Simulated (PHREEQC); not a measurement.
Part of a PHREEQC output (ion-association model, phreeqc.dat) (species under 1e-09 mol/kgw left out):

```
Initial solution 1.

-----------------------------Solution composition------------------------------

	Elements           Molality       Moles

	Cl                2.000e-04   2.000e-04
	S(6)              4.200e-04   4.200e-04
	Zn                4.200e-04   4.200e-04

----------------------------Description of solution----------------------------

                                       pH  =   3.732      Charge balance
                                       pe  =   4.000
    Specific Conductance (µS/cm,  25°C)  = 179
                        Density (g/cm³)  =   0.99712
                               Volume (L)  =   1.00297
                        Activity of water  =   1.000
                 Ionic strength (mol/kgw)  =   1.768e-03
                       Mass of water (kg)  =   1.000e+00
                 Total alkalinity (eq/kg)  =  -2.000e-04
                       Temperature (°C)  =  25.00
                  Electrical balance (eq)  =   7.342e-18
 Percent error, 100*(Cat-|An|)/(Cat+|An|)  =   0.00
                               Iterations  =   8
                                  Total H  = 1.110126e+02
                                  Total O  = 5.550790e+01

----------------------------Distribution of species----------------------------

                                               Log       Log       Log    mole V
   Species          Molality    Activity  Molality  Activity     Gamma  cm³/mol

   H+              1.939e-04   1.856e-04    -3.712    -3.732    -0.019      0.00
   H2O             5.551e+01   1.000e+00     1.744    -0.000     0.000     18.07
Cl            2.000e-04
   Cl-             1.998e-04   1.907e-04    -3.699    -3.720    -0.020     18.08
   ZnCl+           1.765e-07   1.685e-07    -6.753    -6.774    -0.020    -13.90
S(6)          4.200e-04
   SO4-2           3.889e-04   3.232e-04    -3.410    -3.490    -0.080     14.55
   ZnSO4           2.486e-05   2.487e-05    -4.604    -4.604     0.000     21.71
   HSO4-           6.110e-06   5.831e-06    -5.214    -5.234    -0.020     40.29
   Zn(SO4)2-2      7.879e-08   6.535e-08    -7.104    -7.185    -0.081    -13.09
Zn            4.200e-04
   Zn+2            3.949e-04   3.283e-04    -3.404    -3.484    -0.080    -25.33
   ZnSO4           2.486e-05   2.487e-05    -4.604    -4.604     0.000     21.71
   ZnCl+           1.765e-07   1.685e-07    -6.753    -6.774    -0.020    -13.90
   Zn(SO4)2-2      7.879e-08   6.535e-08    -7.104    -7.185    -0.081    -13.09
   ZnOH+           2.033e-09   1.940e-09    -8.692    -8.712    -0.020     (0)

------------------------------Saturation indices-------------------------------

  Phase               SI** log IAP   log K(298 K,   1 atm)

  H2(g)           -15.51    -18.61   -3.10  H2
  H2O(g)           -1.50     -0.00    1.50  H2O
  O2(g)           -52.26    -55.15   -2.89  O2
  Zn(OH)2(e)       -7.52      3.98   11.50  Zn(OH)2

**For a gas, SI = log10(fugacity). Fugacity = pressure * phi / 1 atm.
  For ideal gases, phi = 1.
```

Task: What share of the Zn does its main species hold, and what mean charge does dissolved Zn carry?

Result: Zn+2 holds 94 % of the Zn; over all its species the charge per Zn is 1.88.

No solid was allowed to form. Complexes and solids missing from the database can't appear. Rows of some solids may be left out of the saturation table. The pe isn't typed and stays at its default of 4, so the indices of metals, sulfur and redox gases mean little.
